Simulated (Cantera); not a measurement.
Feed: 1 mol C2F6, 0.014 mol CH4, 17 mol H2, at 2875 K and 20000 Pa.

Method: chemical equilibrium by Gibbs-energy minimisation in Cantera with the NASA 1993 tables (ideal gas, pure condensed phases). Candidate condensed phases: C, C6H6, C7H8, C8H18; 95 gas species. The feed counts by its element totals alone. Equilibrium is a limit: real reactors are often held back by kinetics, nucleation or transport.

Base state: H2 0.530, HF 0.273, H 0.172, C2H2 (acetylene) 0.0226, C2H 0.00104, F 0.000434, C4H2 0.000400, C3 0.000387 (mole fractions); condensed: C(graphite).

**Question.** What changes in the equilibrium state with this change: H2 from 17 to 0.17 mol?

**Answer.** 
```
species              before     after
-----------------  --------  --------
F                  0.000434     0.426
CF2                 4.32e-7     0.416
HF                    0.273    0.0973
H2                    0.530   6.99e-8
CF4                   <1e-9    0.0131
C2H2 (acetylene)     0.0226   2.98e-9
H                     0.172   6.25e-5
CF                  3.82e-5    0.0375
CF3                   <1e-9   0.00999
C4H2               0.000400     <1e-9
C2F2                  <1e-9  0.000161
C2H2 (vinylidene)   5.26e-5     <1e-9
C(graphite), mol      0.907    0.0688
```
The tables' values for C2F4 are old estimates; treat these amounts as uncertain. Gases not in the tables: C2F6 and larger saturated fluorocarbons.

**Question.** What changes in the equilibrium state with this change: temperature from 2875 K to 1748.15 K?

**Answer.** 
| species | before | after |
|---|---|---|
| H2 | 0.530 | 0.700 |
| HF | 0.273 | 0.300 |
| H | 0.172 | 0.000428 |
| C2H2 (acetylene) | 0.0226 | 7.91e-5 |
| C2H | 0.00104 | <1e-9 |
| C3 | 0.000387 | <1e-9 |
| C4H2 | 0.000400 | 3.52e-9 |
| C(graphite), mol | 0.907 | 2.01 |

**Question.** What changes in the equilibrium state with this change: pressure from 20000 Pa to 133 Pa?

**Answer.** 
```json
[
 {"species": "H", "before": "0.172", "after": "0.729"},
 {"species": "HF", "before": "0.273", "after": "0.171"},
 {"species": "H2", "before": "0.530", "after": "0.0633"},
 {"species": "C3", "before": "0.000387", "after": "0.0143"},
 {"species": "C2H2 (acetylene)", "before": "0.0226", "after": "0.00106"},
 {"species": "CH3", "before": "2.68e-5", "after": "5.65e-8"},
 {"species": "C", "before": "7.32e-5", "after": "0.00688"},
 {"species": "C2", "before": "3.84e-5", "after": "0.00226"},
 {"species": "C4H2", "before": "0.000400", "after": "7.37e-6"},
 {"species": "C4", "before": "9.03e-7", "after": "2.09e-5"},
 {"species": "C(graphite), mol", "before": "0.907", "after": "0"}
]
```
